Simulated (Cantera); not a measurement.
An adiabatic, constant-volume homogeneous reactor starts with C₂H₄ : O₂ : N₂ = 1 : 5.66 : 50 (molar parts), equivalence ratio 0.53, at 1550 K and 1.09 atm.

Detailed kinetics in Cantera: GRI-Mech 3.0 (53 species, 325 reactions). GRI-Mech 3.0 was tuned for natural gas; its chemistry of ethylene as a main component is partial and can be far from experiment.

Task: Predict: time of steepest temperature rise; temperature at 0.200 s; equilibrium temperature; x(O₂) at 0.200 s.

Result: 
```json
{
  "time_of_steepest_temperature_rise": "50.4 µs",
  "temperature at 0.200 s": "2298 K",
  "equilibrium_temperature": "2298 K",
  "x(O₂) at 0.200 s": "0.0431 (gas-phase equilibrium 0.0430)"
}
```
